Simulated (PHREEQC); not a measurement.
PHREEQC input (ion-association model, phreeqc.dat):

```
SOLUTION 1
  temp 25
  units mmol/kgw
  pH 7 charge
  F 45.45
  N(-3) 8.45
  Si 4
  Cl 0.82
END
```

Output:

```
Initial solution 1.

-----------------------------Solution composition------------------------------

	Elements           Molality       Moles

	Cl                8.200e-04   8.200e-04
	F                 4.545e-02   4.545e-02
	N(-3)             8.450e-03   8.450e-03
	Si                4.000e-03   4.000e-03

----------------------------Description of solution----------------------------

                                       pH  =   2.428      Charge balance
                                       pe  =   4.000
    Specific Conductance (µS/cm,  25°C)  = 2145
                        Density (g/cm³)  =   0.99766
                               Volume (L)  =   1.00352
                        Activity of water  =   0.999
                 Ionic strength (mol/kgw)  =   1.662e-02
                       Mass of water (kg)  =   1.000e+00
                 Total alkalinity (eq/kg)  =  -3.782e-02
                       Temperature (°C)  =  25.00
                  Electrical balance (eq)  =  -3.404e-14
 Percent error, 100*(Cat-|An|)/(Cat+|An|)  =  -0.00
                               Iterations  =  11
                                  Total H  = 1.110681e+02
                                  Total O  = 5.550622e+01

----------------------------Distribution of species----------------------------

                                               Log       Log       Log    mole V
   Species          Molality    Activity  Molality  Activity     Gamma  cm³/mol

   H+              4.168e-03   3.735e-03    -2.380    -2.428    -0.048      0.00
   OH-             3.090e-12   2.708e-12   -11.510   -11.567    -0.057     -4.00
   H2O             5.551e+01   9.993e-01     1.744    -0.000     0.000     18.07
Cl            8.200e-04
   Cl-             8.200e-04   7.196e-04    -3.086    -3.143    -0.057     18.17
F             4.545e-02
   HF              1.741e-02   1.748e-02    -1.759    -1.757     0.002     12.50
   SiF6-2          4.000e-03   2.427e-03    -2.398    -2.615    -0.217     42.94
   F-              3.560e-03   3.120e-03    -2.449    -2.506    -0.057     -1.22
   HF2-            2.379e-04   2.093e-04    -3.624    -3.679    -0.056     22.15
H(0)          1.968e-16
   H2              9.840e-17   9.878e-17   -16.007   -16.005     0.002     28.61
N(-3)         8.450e-03
   NH4+            8.450e-03   7.369e-03    -2.073    -2.133    -0.059     18.04
   NH3             1.120e-09   1.124e-09    -8.951    -8.949     0.002     24.42
O(0)          0.000e+00
   O2              0.000e+00   0.000e+00   -60.372   -60.370     0.002     30.40
Si            4.000e-03
   SiF6-2          4.000e-03   2.427e-03    -2.398    -2.615    -0.217     42.94
   H4SiO4          8.864e-09   8.897e-09    -8.052    -8.051     0.002     52.08
   H3SiO4-         3.998e-16   3.512e-16   -15.398   -15.454    -0.056     28.07
   H2SiO4-2        1.047e-26   6.396e-27   -25.980   -26.194    -0.214     (0)

------------------------------Saturation indices-------------------------------

  Phase               SI** log IAP   log K(298 K,   1 atm)

  Chalcedony       -4.50     -8.05   -3.55  SiO2
  H2(g)           -12.90    -16.01   -3.10  H2
  H2O(g)           -1.50     -0.00    1.50  H2O
  NH3(g)          -10.75     -8.95    1.80  NH3
  O2(g)           -57.48    -60.37   -2.89  O2
  Quartz           -4.07     -8.05   -3.98  SiO2
  SiO2(a)          -5.34     -8.05   -2.71  SiO2

**For a gas, SI = log10(fugacity). Fugacity = pressure * phi / 1 atm.
  For ideal gases, phi = 1.
```

Precipitation was switched off in this run. SiF6-2 is the database's only silicon fluoride. Rows of some solids may be left out of the saturation table. The pe isn't typed and stays at its default of 4, so the indices of metals, sulfur and redox gases mean little. The printed conductance leaves out ions that have no diffusion coefficient in the database.
